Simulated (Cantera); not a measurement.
Cantera run:

```python
import numpy as np
import cantera as ct

gas_names = """
    H HNO HNO2 HNO3 HO2 H2 H2O H2O2 N NH NH2 NH3 NH2OH NO NO2 NO3 N2 N2H2 N2H4 N2O O OH O2 O3 Si SiH
    SiH2 SiH3 SiH4 SiN SiO SiO2 Si2 Si2N Si3
""".split()
cond_names = """
    H2O(s) H2O(L) Si(cr) Si(L) SiO2(Lqz) SiO2(hqz) SiO2(L) Si2N2O(s) Si3N4(a)
""".split()


# ... load() reads the species with a 1 bar reference pressure and builds the phases ...
atoms = {
    'SiH4': {'Si': 1, 'H': 4},
    'O3': {'O': 3},
    'N2': {'N': 2},
    'N2O': {'N': 2, 'O': 1},
}
top_T = {'Si2N2O(s)': 2100, 'Si3N4(a)': 2400}  # K; cautious upper limits of use, not melting points


# ... equilibrate(T, P, feed) seeds the gas with the atoms and calls Mixture.equilibrate('TP', solver="vcs", rtol=1e-11, max_steps=5000) ...
results = []
feed = {'SiH4': 1, 'O3': 0.12, 'N2': 44, 'N2O': 42}  # mol
for P in [5, 21, 85, 350, 1400, 5900, 24000, 100000]:
    for T in [573, 773, 973, 1173, 1373, 1573, 1773, 1973, 2173]:
        mix = equilibrate(T, P, feed)
        results.append((T, P, feed, dict(zip(mix.species_names, mix.species_moles))))

for T, P, feed, n in results:
    print(f"{T:7g} {P:10.4g}  " + (" + ".join(c for c in cond_names if n.get(c, 0) > 1e-12) or "gas only"))
```

It prints:

```
    573          5  SiO2(Lqz)
    773          5  SiO2(Lqz)
    973          5  SiO2(hqz)
   1173          5  SiO2(hqz)
   1373          5  SiO2(hqz)
   1573          5  SiO2(hqz)
   1773          5  SiO2(L)
   1973          5  gas only
   2173          5  gas only
    573         21  SiO2(Lqz)
    773         21  SiO2(Lqz)
    973         21  SiO2(hqz)
   1173         21  SiO2(hqz)
   1373         21  SiO2(hqz)
   1573         21  SiO2(hqz)
   1773         21  SiO2(L)
   1973         21  gas only
   2173         21  gas only
    573         85  SiO2(Lqz)
    773         85  SiO2(Lqz)
    973         85  SiO2(hqz)
   1173         85  SiO2(hqz)
   1373         85  SiO2(hqz)
   1573         85  SiO2(hqz)
   1773         85  SiO2(L)
   1973         85  SiO2(L)
   2173         85  gas only
    573        350  SiO2(Lqz)
    773        350  SiO2(Lqz)
    973        350  SiO2(hqz)
   1173        350  SiO2(hqz)
   1373        350  SiO2(hqz)
   1573        350  SiO2(hqz)
   1773        350  SiO2(L)
   1973        350  SiO2(L)
   2173        350  gas only
    573       1400  SiO2(Lqz)
    773       1400  SiO2(Lqz)
    973       1400  SiO2(hqz)
   1173       1400  SiO2(hqz)
   1373       1400  SiO2(hqz)
   1573       1400  SiO2(hqz)
   1773       1400  SiO2(L)
   1973       1400  SiO2(L)
   2173       1400  SiO2(L)
    573       5900  SiO2(Lqz)
    773       5900  SiO2(Lqz)
    973       5900  SiO2(hqz)
   1173       5900  SiO2(hqz)
   1373       5900  SiO2(hqz)
   1573       5900  SiO2(hqz)
   1773       5900  SiO2(L)
   1973       5900  SiO2(L)
   2173       5900  SiO2(L)
    573    2.4e+04  SiO2(Lqz)
    773    2.4e+04  SiO2(Lqz)
    973    2.4e+04  SiO2(hqz)
   1173    2.4e+04  SiO2(hqz)
   1373    2.4e+04  SiO2(hqz)
   1573    2.4e+04  SiO2(hqz)
   1773    2.4e+04  SiO2(L)
   1973    2.4e+04  SiO2(L)
   2173    2.4e+04  SiO2(L)
    573      1e+05  SiO2(Lqz)
    773      1e+05  SiO2(Lqz)
    973      1e+05  SiO2(hqz)
   1173      1e+05  SiO2(hqz)
   1373      1e+05  SiO2(hqz)
   1573      1e+05  SiO2(hqz)
   1773      1e+05  SiO2(L)
   1973      1e+05  SiO2(L)
   2173      1e+05  SiO2(L)
```

Equilibrium computed with Cantera from the NASA thermochemical tables; the gas is ideal and each condensed phase is pure. The tables hold silica as quartz up to 1696 K and as liquid above; real silica turns to tridymite and cristobalite and melts near 1996 K.
